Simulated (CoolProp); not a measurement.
A single-stage vapour-compression cycle with CHF3 (R23): evaporating at 211.15 K (dew point), condensing at 244.15 K (bubble point), superheat 5 K, subcooling 8 K, compressor efficiency 0.6, no pressure losses. Each further row changes one setting.

Model: reference Helmholtz-energy equation of state, Penoncello 2003, in CoolProp.

```json
[
 {"case": "as stated", "cooling COP": "3.36", "pressure ratio": "3.66", "discharge temperature (K)": "304.5", "refrigerating effect (kJ/kg)": "192", "volumetric capacity (kJ/m³)": "2310"},
 {"case": "evaporating temperature 216.15 K", "cooling COP": "4.14", "pressure ratio": "2.92", "discharge temperature (K)": "294.1", "refrigerating effect (kJ/kg)": "194", "volumetric capacity (kJ/m³)": "2880"},
 {"case": "condensing temperature 239.15 K", "cooling COP": "4.06", "pressure ratio": "3.08", "discharge temperature (K)": "292.3", "refrigerating effect (kJ/kg)": "199", "volumetric capacity (kJ/m³)": "2390"},
 {"case": "subcooling 13 K", "cooling COP": "3.48", "pressure ratio": "3.66", "discharge temperature (K)": "304.5", "refrigerating effect (kJ/kg)": "199", "volumetric capacity (kJ/m³)": "2390"},
 {"case": "superheat 15 K", "cooling COP": "3.29", "pressure ratio": "3.66", "discharge temperature (K)": "317.8", "refrigerating effect (kJ/kg)": "200", "volumetric capacity (kJ/m³)": "2260"},
 {"case": "compressor efficiency 0.5", "cooling COP": "2.80", "pressure ratio": "3.66", "discharge temperature (K)": "318.4", "refrigerating effect (kJ/kg)": "192", "volumetric capacity (kJ/m³)": "2310"}
]
```
